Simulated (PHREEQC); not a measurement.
**Leach liquor: an equilibrium model**

Dissolve 0.025 mol/kgw HCl, 0.17 mol/kgw CuSO4 and 0.02 mol/kgw Fe2(SO4)3 at 25 °C. Closed to the air; pH follows from the charge balance.

Computed with PHREEQC (ion-association model, wateq4f.dat).

Problem. Give the saturation index SI = log(IAP/K) of Goethite (FeOOH), Hematite (Fe2O3), Tenorite (CuO), Chalcanthite (CuSO4:5H2O), Atacamite (Cu2(OH)3Cl), Cu(OH)2 (Cu(OH)2), before anything precipitates. Which could form?

Solution. Goethite +3.59; Hematite +9.18; Tenorite -4.83; Chalcanthite -0.73; Atacamite -5.79; Cu(OH)2 -5.86. Supersaturated: Goethite, Hematite. (pH 2.21.)

A positive SI says that a solid can form, not how fast.
